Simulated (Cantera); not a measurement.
A freely propagating, adiabatic, planar premixed flame of C2H4 : O2 : N2 = 1 : 2.73 : 10.3 (molar parts), equivalence ratio 1.1, unburnt at 700 K and 0.602 atm; multicomponent+Soret transport, grid criteria slope 0.08 and curve 0.16, no radiation.

Computed with Cantera and GRI-Mech 3.0 (53 species, 325 reactions). GRI-Mech 3.0 was tuned for natural gas; its chemistry of ethylene as a main component is partial and can be far from experiment. Burning velocities carry a grid error of a few per cent, more on coarse grids.

x: mole fraction of selected species; z is measured from the peak of heat release.

```
z (mm)        T (K)  u (m/s)      x C2H4        x O2         x O      x C2H2         x H     x CH2CO
-------  ----------  -------  ----------  ----------  ----------  ----------  ----------  ----------
-1.09           700     3.76      0.0713       0.195       <1e-8       <1e-8       <1e-8       <1e-8
-0.725          700     3.76      0.0712       0.194       <1e-8     4.72e-8       <1e-8     2.16e-8
-0.543          701     3.77      0.0712       0.194       <1e-8     3.81e-7     1.56e-8     2.20e-7
-0.362          710     3.83      0.0708       0.193  (withheld)  (withheld)  (withheld)  (withheld)
-0.181          934     5.12      0.0610       0.173     3.12e-5    0.000399    0.000261    0.000650
-0.0906  (withheld)     7.53  (withheld)  (withheld)  (withheld)  (withheld)  (withheld)     0.00320
0              1760     10.1      0.0103      0.0848     0.00157     0.00383     0.00592     0.00330
0.0906         2000     11.6     0.00101      0.0526     0.00427     0.00142      0.0108     0.00101
0.181          2071     12.1     4.01e-5      0.0370     0.00744    0.000130      0.0145    0.000135
0.362          2104     12.2     2.53e-8      0.0269     0.00973     2.24e-7      0.0182     8.77e-7
0.725          2137     12.3       <1e-8      0.0227     0.00987       <1e-8      0.0196       <1e-8
1.45           2180     12.5       <1e-8      0.0208     0.00913       <1e-8      0.0183       <1e-8
2.90           2240     12.8       <1e-8      0.0192     0.00782       <1e-8      0.0152       <1e-8
```

### Question
Complete the blanks.

### Answer

- -0.362, x O: 2.56e-7
- -0.362, x C2H2: 6.37e-6
- -0.362, x H: 9.50e-7
- -0.362, x CH2CO: 5.45e-6
- -0.0906, T (K): 1343
- -0.0906, x C2H4: 0.0369
- -0.0906, x O2: 0.132
- -0.0906, x O: 0.000360
- -0.0906, x C2H2: 0.00209
- -0.0906, x H: 0.00197
